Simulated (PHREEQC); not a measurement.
Part of a PHREEQC output (ion-association model, wateq4f.dat) (species under 1e-09 mol/kgw left out):

```
Initial solution 1.

-----------------------------Solution composition------------------------------

	Elements           Molality       Moles

	Cl                1.200e-01   1.200e-01
	S(6)              2.900e-03   2.900e-03
	Zn                2.900e-03   2.900e-03

----------------------------Description of solution----------------------------

                                       pH  =   1.018      Charge balance
                                       pe  =   4.000
                        Activity of water  =   0.996
                 Ionic strength (mol/kgw)  =   1.259e-01
                       Mass of water (kg)  =   1.000e+00
                 Total alkalinity (eq/kg)  =  -1.200e-01
                       Temperature (°C)  =  30.00
                  Electrical balance (eq)  =  -3.183e-11
 Percent error, 100*(Cat-|An|)/(Cat+|An|)  =  -0.00
                               Iterations  =   8
                                  Total H  = 1.111324e+02
                                  Total O  = 5.551782e+01

----------------------------Distribution of species----------------------------

                                               Log       Log       Log    mole V
   Species          Molality    Activity  Molality  Activity     Gamma  cm³/mol

   H+              1.176e-01   9.585e-02    -0.929    -1.018    -0.089      0.00
   H2O             5.551e+01   9.959e-01     1.744    -0.002     0.000     18.09
Cl            1.200e-01
   Cl-             1.196e-01   8.911e-02    -0.922    -1.050    -0.128     (0)
   ZnCl+           3.645e-04   2.737e-04    -3.438    -3.563    -0.124     (0)
   ZnCl2           2.531e-05   2.605e-05    -4.597    -4.584     0.013     (0)
   ZnCl3-          3.573e-06   2.683e-06    -5.447    -5.571    -0.124     (0)
   ZnCl4-2         3.601e-07   1.246e-07    -6.444    -6.905    -0.461     (0)
S(6)          2.900e-03
   HSO4-           2.359e-03   1.791e-03    -2.627    -2.747    -0.120     (0)
   SO4-2           5.029e-04   1.720e-04    -3.299    -3.765    -0.466     (0)
   ZnSO4           3.737e-05   3.847e-05    -4.427    -4.415     0.013     (0)
   Zn(SO4)2-2      1.498e-07   5.178e-08    -6.825    -7.286    -0.461     (0)
Zn            2.900e-03
   Zn+2            2.469e-03   9.187e-04    -2.608    -3.037    -0.429     (0)
   ZnCl+           3.645e-04   2.737e-04    -3.438    -3.563    -0.124     (0)
   ZnSO4           3.737e-05   3.847e-05    -4.427    -4.415     0.013     (0)
   ZnCl2           2.531e-05   2.605e-05    -4.597    -4.584     0.013     (0)
   ZnCl3-          3.573e-06   2.683e-06    -5.447    -5.571    -0.124     (0)
   ZnCl4-2         3.601e-07   1.246e-07    -6.444    -6.905    -0.461     (0)
   Zn(SO4)2-2      1.498e-07   5.178e-08    -6.825    -7.286    -0.461     (0)

------------------------------Saturation indices-------------------------------

  Phase               SI** log IAP   log K(303 K,   1 atm)

  Bianchite        -5.05     -6.81   -1.77  ZnSO4:6H2O
  Goslarite        -4.89     -6.81   -1.92  ZnSO4:7H2O
  H2(g)           -10.04    -13.21   -3.17  H2
  H2O(g)           -1.38     -0.00    1.38  H2O
  O2(g)           -61.45    -64.38   -2.93  O2
  Zincite(c)      -11.88     -1.00   10.88  ZnO
  Zincosite        -9.58     -6.80    2.78  ZnSO4
  Zn(OH)2-a       -13.45     -1.00   12.45  Zn(OH)2
  Zn(OH)2-b       -12.75     -1.00   11.75  Zn(OH)2
  Zn(OH)2-c       -13.20     -1.00   12.20  Zn(OH)2
  Zn(OH)2-e       -12.50     -1.00   11.50  Zn(OH)2
  Zn(OH)2-g       -12.71     -1.00   11.71  Zn(OH)2
  Zn2(OH)2SO4     -15.30     -7.80    7.50  Zn2(OH)2SO4
  Zn2(OH)3Cl      -19.27     -4.07   15.20  Zn2(OH)3Cl
  Zn3O(SO4)2      -32.87    -14.60   18.27  ZnO:2ZnSO4
  Zn4(OH)6SO4     -38.21     -9.81   28.40  Zn4(OH)6SO4
  Zn5(OH)8Cl2     -47.65     -9.15   38.50  Zn5(OH)8Cl2
  ZnCl2           -11.96     -5.14    6.82  ZnCl2
  ZnMetal         -36.35    -11.04   25.31  Zn
  ZnO(a)          -12.31     -1.00   11.31  ZnO
  ZnSO4:H2O        -6.10     -6.80   -0.70  ZnSO4:H2O

**For a gas, SI = log10(fugacity). Fugacity = pressure * phi / 1 atm.
  For ideal gases, phi = 1.
```

**Question.** What share of the Zn does its main species hold, and what mean charge does dissolved Zn carry?

**Answer.** Zn+2 holds 85 % of the Zn; over all its species the charge per Zn is 1.83.

No solid was allowed to form. Complexes and solids missing from the database can't appear. Rows of some solids may be left out of the saturation table. The pe isn't typed and stays at its default of 4, so the indices of metals, sulfur and redox gases mean little.
